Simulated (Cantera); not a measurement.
A perfectly stirred reactor is fed with C₂H₄ : O₂ : N₂ = 0.0048 : 0.055 : 1 (molar parts), equivalence ratio 0.26, at 6600 Torr; it is held at 1425 K, and followed from long to short residence time.

Model: GRI-Mech 3.0 (53 species, 325 reactions), integrated in Cantera. GRI-Mech 3.0 was tuned for natural gas; its chemistry of ethylene as a main component is partial and can be far from experiment.

Question: What does this change do: temperature 1425 to 1200 K?

Answer: 
```json
[
 {"quantity": "x(C₂H₄) at τ = 14.0 s", "before": "1.75e-7", "after": "3.21e-6"},
 {"quantity": "x(O₂) at τ = 14.0 s", "before": "0.0383", "after": "0.0383"},
 {"quantity": "x(CH₂CO) at τ = 14.0 s", "before": "7.85e-8", "after": "1.11e-6"},
 {"quantity": "x(CH₂) at τ = 14.0 s", "before": "1.36e-12", "after": "<1e-12"},
 {"quantity": "x(H) at τ = 14.0 s", "before": "1.42e-9", "after": "6.74e-10"},
 {"quantity": "x(C₂H₄) at τ = 0.320 s", "before": "2.44e-6", "after": "3.31e-5"},
 {"quantity": "x(O₂) at τ = 0.320 s", "before": "0.0383", "after": "0.0388"},
 {"quantity": "x(CH₂CO) at τ = 0.320 s", "before": "1.26e-6", "after": "1.48e-5"},
 {"quantity": "x(CH₂) at τ = 0.320 s", "before": "8.02e-11", "after": "3.99e-11"},
 {"quantity": "x(H) at τ = 0.320 s", "before": "3.83e-8", "after": "2.20e-8"}
]
```
